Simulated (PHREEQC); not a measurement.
PHREEQC input (ion-association model, phreeqc.dat):

```
SOLUTION 1
  temp 25
  units mol/kgw
  pH 7 charge
  N(-3) 5.3e-05
  Si 0.00014
  K 0.00028
END
```

Output (species under 1e-10 mol/kgw left out):

```
Initial solution 1.

-----------------------------Solution composition------------------------------

	Elements           Molality       Moles

	K                 2.800e-04   2.800e-04
	N(-3)             5.300e-05   5.300e-05
	Si                1.400e-04   1.400e-04

----------------------------Description of solution----------------------------

                                       pH  =  10.249      Charge balance
                                       pe  =   4.000
    Specific Conductance (µS/cm,  25°C)  = 56
                        Density (g/cm³)  =   0.99706
                               Volume (L)  =   1.00297
                        Activity of water  =   1.000
                 Ionic strength (mol/kgw)  =   2.850e-04
                       Mass of water (kg)  =   1.000e+00
                 Total alkalinity (eq/kg)  =   3.330e-04
                       Temperature (°C)  =  25.00
                  Electrical balance (eq)  =   3.863e-14
 Percent error, 100*(Cat-|An|)/(Cat+|An|)  =   0.00
                               Iterations  =   6
                                  Total H  = 1.110132e+02
                                  Total O  = 5.550696e+01

----------------------------Distribution of species----------------------------

                                               Log       Log       Log    mole V
   Species          Molality    Activity  Molality  Activity     Gamma  cm³/mol

   OH-             1.829e-04   1.794e-04    -3.738    -3.746    -0.008     -4.12
   H2O             5.551e+01   1.000e+00     1.744    -0.000     0.000     18.07
K             2.800e-04
   K+              2.800e-04   2.746e-04    -3.553    -3.561    -0.008      9.00
N(-3)         5.300e-05
   NH3             4.814e-05   4.814e-05    -4.318    -4.317     0.000     24.42
   NH4+            4.861e-06   4.767e-06    -5.313    -5.322    -0.008     17.95
Si            1.400e-04
   H3SiO4-         1.017e-04   9.975e-05    -3.993    -4.001    -0.008     27.96
   H4SiO4          3.817e-05   3.817e-05    -4.418    -4.418     0.000     52.08
   H2SiO4-2        1.299e-07   1.202e-07    -6.886    -6.920    -0.033     (0)

------------------------------Saturation indices-------------------------------

  Phase               SI** log IAP   log K(298 K,   1 atm)

  Chalcedony       -0.87     -4.42   -3.55  SiO2
  H2(g)           -28.55    -31.65   -3.10  H2
  H2O(g)           -1.50     -0.00    1.50  H2O
  NH3(g)           -6.11     -4.32    1.80  NH3
  O2(g)           -26.19    -29.09   -2.89  O2
  Quartz           -0.44     -4.42   -3.98  SiO2
  SiO2(a)          -1.71     -4.42   -2.71  SiO2

**For a gas, SI = log10(fugacity). Fugacity = pressure * phi / 1 atm.
  For ideal gases, phi = 1.
```

No solid was allowed to form. Rows of some solids may be left out of the saturation table. The pe isn't typed and stays at its default of 4, so the indices of metals, sulfur and redox gases mean little. The printed conductance leaves out ions that have no diffusion coefficient in the database.
